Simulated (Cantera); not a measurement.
Cantera with NASA thermochemical tables; ideal gases at 1 bar, condensed phases pure. Values are per mole of reaction as written; species without (g) are pure solids or liquids, kept so even where they would boil at 1 bar.

**Question.** Between 1300 and 1900 K, where is each reaction favourable under standard conditions?
- 2 Cr2N + 3 H2O2(g) = 2 CrN + 3 H2O(g) + Cr2O3
- 6 Cr + 3 NO2(g) = 2 O3(g) + 3 Cr2N

**Answer.** 
- 2 Cr2N + 3 H2O2(g) = 2 CrN + 3 H2O(g) + Cr2O3: ΔG° is -1308 kJ at 1300 K and -1246 kJ at 1900 K; it stays negative (K > 1). ΔH° is -1452 kJ and ΔS° -108 J/K at 1900 K.
- 6 Cr + 3 NO2(g) = 2 O3(g) + 3 Cr2N: ΔG° is 21 kJ at 1300 K and 104 kJ at 1900 K; it stays positive (K < 1). ΔH° is -157 kJ and ΔS° -137 J/K at 1900 K.
